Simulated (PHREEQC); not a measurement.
Predominance of As at 25 °C: total As 9e-06 mol/kgw, in an inert sodium salt; pH is set by adding NaOH or an inert acid, and the ionic strength runs from 0.010 to 0.15 mol/kgw over the map. No CO2 enters from the air. The second axis is pe, inside the stability field of water, with full redox equilibrium. The run lets Arsenolite, As_native precipitate or redissolve, and no other solid.  Each point names the form that holds most of the As.

All values are PHREEQC results (ion-association model, wateq4f.dat), not measurements.

Task: At pe = 17, how does the predominant form change with pH (grid from 1 to 3, step 1)?

Result: H3AsO4 (aq) at pH 1 to 2; H2AsO4- at pH 3.

Task: At pe = -1, how does the predominant form change with pH (grid from 2 to 13, step 1)?

Result: As_native (solid) at pH 2 to 3; H3AsO3 (aq) at pH 4 to 7; HAsO4-2 at pH 8 to 11; AsO4-3 at pH 12 to 13.

Phases and species missing from the database can't appear, and slow reactions may keep a real system off this map.
